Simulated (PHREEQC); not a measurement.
PHREEQC input (ion-association model, phreeqc.dat):

```
SOLUTION 1
  temp 20
  units mmol/kgw
  pH 1.95
  pe 8.2
  Na 6.03
  K 26.9
  Ca 8.83
  Mg 0.373
  Cl 11.6
  S(6) 30.6
  Cu(2) 0.013
  Zn 0.0104
  Pb 0.0575
END
```

Output:

```
Initial solution 1.

-----------------------------Solution composition------------------------------

	Elements           Molality       Moles

	Ca                8.830e-03   8.830e-03
	Cl                1.160e-02   1.160e-02
	Cu(2)             1.300e-05   1.300e-05
	K                 2.690e-02   2.690e-02
	Mg                3.730e-04   3.730e-04
	Na                6.030e-03   6.030e-03
	Pb                5.750e-05   5.750e-05
	S(6)              3.060e-02   3.060e-02
	Zn                1.040e-05   1.040e-05

----------------------------Description of solution----------------------------

                                       pH  =   1.950
                                       pe  =   8.200
    Specific Conductance (µS/cm,  20°C)  = 8435
                        Density (g/cm³)  =   1.00214
                               Volume (L)  =   1.00279
                        Activity of water  =   0.998
                 Ionic strength (mol/kgw)  =   8.020e-02
                       Mass of water (kg)  =   1.000e+00
                 Total alkalinity (eq/kg)  =  -2.231e-02
                       Temperature (°C)  =  20.00
                  Electrical balance (eq)  =   1.008e-03
 Percent error, 100*(Cat-|An|)/(Cat+|An|)  =   0.89
                               Iterations  =   7
                                  Total H  = 1.110347e+02
                                  Total O  = 5.562862e+01

----------------------------Distribution of species----------------------------

                                               Log       Log       Log    mole V
   Species          Molality    Activity  Molality  Activity     Gamma  cm³/mol

   H+              1.343e-02   1.122e-02    -1.872    -1.950    -0.078      0.00
   OH-             7.813e-13   6.091e-13   -12.107   -12.215    -0.108     -4.02
   H2O             5.551e+01   9.984e-01     1.744    -0.001     0.000     18.05
Ca            8.830e-03
   Ca+2            5.748e-03   2.407e-03    -2.240    -2.619    -0.378    -17.59
   CaSO4           2.832e-03   2.885e-03    -2.548    -2.540     0.008      7.30
   CaHSO4+         2.498e-04   1.986e-04    -3.602    -3.702    -0.099     (0)
   CaOH+           4.469e-14   3.554e-14   -13.350   -13.449    -0.099     (0)
Cl            1.160e-02
   Cl-             1.160e-02   9.090e-03    -1.936    -2.041    -0.106     18.13
   PbCl+           3.233e-06   2.572e-06    -5.490    -5.590    -0.099      7.89
   CuCl+           8.494e-08   6.678e-08    -7.071    -7.175    -0.104      2.28
   ZnCl+           6.056e-08   4.761e-08    -7.218    -7.322    -0.104    -19.29
   PbCl2           3.999e-08   4.074e-08    -7.398    -7.390     0.008     34.54
   ZnCl2           4.359e-10   4.440e-10    -9.361    -9.353     0.008    112.53
   PbCl3-          3.584e-10   2.851e-10    -9.446    -9.545    -0.099     65.52
   CuCl2           3.029e-10   3.085e-10    -9.519    -9.511     0.008     24.79
   ZnCl3-          5.587e-12   4.392e-12   -11.253   -11.357    -0.104     16.07
   PbCl4-2         2.981e-12   1.193e-12   -11.526   -11.924    -0.398    101.39
   ZnOHCl          6.403e-14   6.523e-14   -13.194   -13.186     0.008     (0)
   ZnCl4-2         4.732e-14   1.922e-14   -13.325   -13.716    -0.391    145.58
   CuCl3-          1.157e-14   9.094e-15   -13.937   -14.041    -0.104     (0)
   CuCl4-2         9.068e-19   3.683e-19   -18.043   -18.434    -0.391     (0)
Cu(2)         1.300e-05
   Cu+2            8.170e-06   3.501e-06    -5.088    -5.456    -0.368    -25.99
   CuSO4           4.745e-06   4.833e-06    -5.324    -5.316     0.008     12.42
   CuCl+           8.494e-08   6.678e-08    -7.071    -7.175    -0.104      2.28
   CuCl2           3.029e-10   3.085e-10    -9.519    -9.511     0.008     24.79
   CuOH+           3.963e-12   3.116e-12   -11.402   -11.506    -0.104     (0)
   CuCl3-          1.157e-14   9.094e-15   -13.937   -14.041    -0.104     (0)
   Cu(OH)2         5.686e-16   5.792e-16   -15.245   -15.237     0.008     (0)
   Cu2(OH)2+2      6.407e-18   2.564e-18   -17.193   -17.591    -0.398     (0)
   CuCl4-2         9.068e-19   3.683e-19   -18.043   -18.434    -0.391     (0)
   Cu(OH)3-        3.905e-27   3.106e-27   -26.408   -26.508    -0.099     (0)
   Cu(OH)4-2       1.378e-37   5.514e-38   -36.861   -37.259    -0.398     (0)
H(0)          7.328e-24
   H2              3.664e-24   3.732e-24   -23.436   -23.428     0.008     28.61
K             2.690e-02
   K+              2.577e-02   2.015e-02    -1.589    -1.696    -0.107      9.04
   KSO4-           1.130e-03   9.072e-04    -2.947    -3.042    -0.095     34.19
Mg            3.730e-04
   Mg+2            2.313e-04   1.002e-04    -3.636    -3.999    -0.363    -21.04
   MgSO4           1.417e-04   1.443e-04    -3.849    -3.841     0.008      5.63
   MgOH+           2.513e-14   2.046e-14   -13.600   -13.689    -0.089     (0)
Na            6.030e-03
   Na+             5.833e-03   4.662e-03    -2.234    -2.331    -0.097     -1.41
   NaSO4-          1.974e-04   1.584e-04    -3.705    -3.800    -0.095     16.09
   NaOH            2.788e-25   2.840e-25   -24.555   -24.547     0.008     (0)
O(0)          0.000e+00
   O2              0.000e+00   0.000e+00   -47.175   -47.167     0.008     29.98
Pb            5.750e-05
   PbSO4           3.116e-05   3.175e-05    -4.506    -4.498     0.008     (0)
   Pb+2            2.015e-05   8.061e-06    -4.696    -5.094    -0.398    -14.88
   PbCl+           3.233e-06   2.572e-06    -5.490    -5.590    -0.099      7.89
   Pb(SO4)2-2      2.916e-06   1.167e-06    -5.535    -5.933    -0.398     (0)
   PbCl2           3.999e-08   4.074e-08    -7.398    -7.390     0.008     34.54
   PbCl3-          3.584e-10   2.851e-10    -9.446    -9.545    -0.099     65.52
   PbOH+           1.759e-11   1.399e-11   -10.755   -10.854    -0.099     (0)
   PbCl4-2         2.981e-12   1.193e-12   -11.526   -11.924    -0.398    101.39
   Pb2OH+3         1.982e-14   2.524e-15   -13.703   -14.598    -0.895     (0)
   Pb(OH)2         4.753e-19   4.842e-19   -18.323   -18.315     0.008     (0)
   Pb(OH)3-        6.220e-28   4.947e-28   -27.206   -27.306    -0.099     (0)
   Pb3(OH)4+2      5.046e-32   2.019e-32   -31.297   -31.695    -0.398     (0)
   Pb(OH)4-2       2.520e-37   1.008e-37   -36.599   -36.996    -0.398     (0)
S(6)          3.060e-02
   SO4-2           1.737e-02   7.003e-03    -1.760    -2.155    -0.395     14.70
   HSO4-           8.632e-03   6.865e-03    -2.064    -2.163    -0.099     40.13
   CaSO4           2.832e-03   2.885e-03    -2.548    -2.540     0.008      7.30
   KSO4-           1.130e-03   9.072e-04    -2.947    -3.042    -0.095     34.19
   CaHSO4+         2.498e-04   1.986e-04    -3.602    -3.702    -0.099     (0)
   NaSO4-          1.974e-04   1.584e-04    -3.705    -3.800    -0.095     16.09
   MgSO4           1.417e-04   1.443e-04    -3.849    -3.841     0.008      5.63
   PbSO4           3.116e-05   3.175e-05    -4.506    -4.498     0.008     (0)
   CuSO4           4.745e-06   4.833e-06    -5.324    -5.316     0.008     12.42
   ZnSO4           3.774e-06   3.844e-06    -5.423    -5.415     0.008     22.58
   Pb(SO4)2-2      2.916e-06   1.167e-06    -5.535    -5.933    -0.398     (0)
   Zn(SO4)2-2      5.687e-07   2.276e-07    -6.245    -6.643    -0.398    -16.07
Zn            1.040e-05
   Zn+2            5.996e-06   2.435e-06    -5.222    -5.613    -0.391    -24.42
   ZnSO4           3.774e-06   3.844e-06    -5.423    -5.415     0.008     22.58
   Zn(SO4)2-2      5.687e-07   2.276e-07    -6.245    -6.643    -0.398    -16.07
   ZnCl+           6.056e-08   4.761e-08    -7.218    -7.322    -0.104    -19.29
   ZnCl2           4.359e-10   4.440e-10    -9.361    -9.353     0.008    112.53
   ZnCl3-          5.587e-12   4.392e-12   -11.253   -11.357    -0.104     16.07
   ZnOH+           2.031e-13   1.616e-13   -12.692   -12.792    -0.099     (0)
   ZnOHCl          6.403e-14   6.523e-14   -13.194   -13.186     0.008     (0)
   ZnCl4-2         4.732e-14   1.922e-14   -13.325   -13.716    -0.391    145.58
   Zn(OH)2         2.383e-19   2.428e-19   -18.623   -18.615     0.008     (0)
   Zn(OH)3-        8.589e-29   6.831e-29   -28.066   -28.166    -0.099     (0)
   Zn(OH)4-2       2.408e-39   9.634e-40   -38.618   -39.016    -0.398     (0)

------------------------------Saturation indices-------------------------------

  Phase               SI** log IAP   log K(293 K,   1 atm)

  Anglesite         0.57     -7.25   -7.82  PbSO4
  Gypsum           -0.19     -4.77   -4.58  CaSO4:2H2O
  H2(g)           -20.34    -23.43   -3.09  H2
  H2O(g)           -1.63     -0.00    1.63  H2O
  Halite           -5.94     -4.37    1.57  NaCl
  O2(g)           -44.31    -47.17   -2.85  O2
  Pb(OH)2          -9.52     -1.19    8.32  Pb(OH)2
  Sylvite          -4.61     -3.74    0.87  KCl
  Zn(OH)2(e)      -13.21     -1.71   11.50  Zn(OH)2

**For a gas, SI = log10(fugacity). Fugacity = pressure * phi / 1 atm.
  For ideal gases, phi = 1.
```

Precipitation was switched off in this run. Examples of supersaturated solids here: Anglesite. Others may be too. Rows of some solids may be left out of the saturation table.
